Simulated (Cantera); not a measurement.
Standard-state values (1 bar) from the NASA 1993 polynomials, evaluated with Cantera. Values are per mole of reaction as written; species without (g) are pure solids or liquids, kept so even where they would boil at 1 bar.

Between 300 and 548 K, where is each reaction favourable under standard conditions?
- Ti + 3 TiCl₄(g) → 4 TiCl₃
- TiCl₂ + 2 TiO₂ → Ti₂O₃ + TiOCl₂(g)
- 6 TiCl₂ + O₃(g) → 3 TiO(g) + 3 TiCl₄


- Ti + 3 TiCl₄(g) → 4 TiCl₃: ΔG° is -437 kJ at 300 K and -309 kJ at 548 K; it stays negative (K > 1). ΔH° is -580 kJ and ΔS° -494 J/K at 548 K.
- TiCl₂ + 2 TiO₂ → Ti₂O₃ + TiOCl₂(g): ΔG° is 275 kJ at 300 K and 224 kJ at 548 K; it stays positive (K < 1). ΔH° is 339 kJ and ΔS° 210 J/K at 548 K.
- 6 TiCl₂ + O₃(g) → 3 TiO(g) + 3 TiCl₄: ΔG° is 493 kJ at 300 K and 316 kJ at 548 K; it stays positive (K < 1). ΔH° is 715 kJ and ΔS° 728 J/K at 548 K.
